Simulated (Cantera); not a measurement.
Source: NASA polynomial tables (part measured, part estimated), evaluated in Cantera. Values are per mole of reaction as written; species without (g) are pure solids or liquids, kept so even where they would boil at 1 bar.

CS2(g) + 2 Ni ⇌ 2 NiS + C

```json
[
 {"T (K)": "450", "ΔH° (kJ)": "(withheld)", "ΔS° (J/K)": "(withheld)", "ΔG° (kJ)": "(withheld)", "log10 K": "(withheld)"},
 {"T (K)": "500", "ΔH° (kJ)": "-291.5", "ΔS° (J/K)": "-183.0", "ΔG° (kJ)": "-200.0", "log10 K": "20.89"},
 {"T (K)": "550", "ΔH° (kJ)": "-291.2", "ΔS° (J/K)": "-182.4", "ΔG° (kJ)": "-190.8", "log10 K": "18.12"},
 {"T (K)": "600", "ΔH° (kJ)": "-291.0", "ΔS° (J/K)": "-182.1", "ΔG° (kJ)": "-181.7", "log10 K": "15.82"},
 {"T (K)": "650", "ΔH° (kJ)": "-291.0", "ΔS° (J/K)": "-182.2", "ΔG° (kJ)": "-172.6", "log10 K": "13.87"},
 {"T (K)": "700", "ΔH° (kJ)": "-277.9", "ΔS° (J/K)": "-162.0", "ΔG° (kJ)": "-164.5", "log10 K": "12.27"},
 {"T (K)": "750", "ΔH° (kJ)": "-277.3", "ΔS° (J/K)": "-161.2", "ΔG° (kJ)": "-156.4", "log10 K": "10.89"},
 {"T (K)": "800", "ΔH° (kJ)": "(withheld)", "ΔS° (J/K)": "(withheld)", "ΔG° (kJ)": "(withheld)", "log10 K": "(withheld)"},
 {"T (K)": "850", "ΔH° (kJ)": "-275.7", "ΔS° (J/K)": "-159.2", "ΔG° (kJ)": "-140.4", "log10 K": "8.63"}
]
```

Problem. Complete the blanks.

Solution. 
- 450, ΔH° (kJ): -291.8
- 450, ΔS° (J/K): -183.7
- 450, ΔG° (kJ): -209.2
- 450, log10 K: 24.28
- 800, ΔH° (kJ): -276.5
- 800, ΔS° (J/K): -160.2
- 800, ΔG° (kJ): -148.4
- 800, log10 K: 9.69
